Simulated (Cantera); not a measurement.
Equilibrium for carbothermic reduction: SiO2 + CH4 + N2

Charge: 1 mol SiO2, 5.8 mol CH4, a varied amount of N2, at 1 atm.

Cantera equilibrium calculation (NASA polynomials, part measured and part estimated; ideal gas, pure solids and liquids). Candidate condensed phases: C, C6H6, C7H8, C8H18, H2O, Si, SiC, SiO2, Si2N2O, Si3N4; 151 gas species. N2 is the only nitrogen source here; it is nearly inert below about 1500 K, so the nitride shown seldom forms there in practice. Mutual solubility and eutectic melting of coexisting phases are not modelled. The tables hold silica as quartz up to 1696 K and as liquid above; real silica turns to tridymite and cristobalite and melts near 1996 K. Equilibrium is a limit: real reactors are often held back by kinetics, nucleation or transport.

### Question
Map the stable condensed phases over T = 602, 677, 752, 827, 902, 977, 1052, 1127, 1202, 1277, 1352, 1427, 1502, 1577 °C and n(N2) in mol = 0.32, 0.43, 0.57, 0.76, 1, 1.4, 1.8, 2.4, 3.3, 4.4, 5.8, 7.8.

### Answer
```
T in °C \ n(N2) in mol
         0.32 0.43 0.57 0.76    1  1.4  1.8  2.4  3.3  4.4  5.8  7.8
   1577     A    A    A    A    A    A    A    A    A    A    A    A
   1502     A    A    A    A    A    B    B    C    C    C    C    C
   1427     B    B    B    C    C    C    C    C    C    C    C    C
   1352     B    B    C    C    C    C    C    C    C    C    C    C
   1277     D    D    C    C    C    C    C    C    C    C    C    C
   1202     D    D    D    D    C    C    C    C    C    C    C    C
   1127     D    D    D    D    D    D    D    D    D    C    C    C
   1052     D    D    D    D    D    D    D    D    D    D    D    D
    977     D    D    D    D    D    D    D    D    D    D    D    D
    902     D    D    D    D    D    D    D    D    D    D    D    D
    827     D    D    D    D    D    D    D    D    D    D    D    D
    752     D    D    D    D    D    D    D    D    D    D    D    D
    677     D    D    D    D    D    D    D    D    D    D    D    D
    602     D    D    D    D    D    D    D    D    D    D    D    D
```
A: C + SiC; B: C + SiC + Si2N2O; C: C + Si2N2O; D: C + SiO2 + Si2N2O.
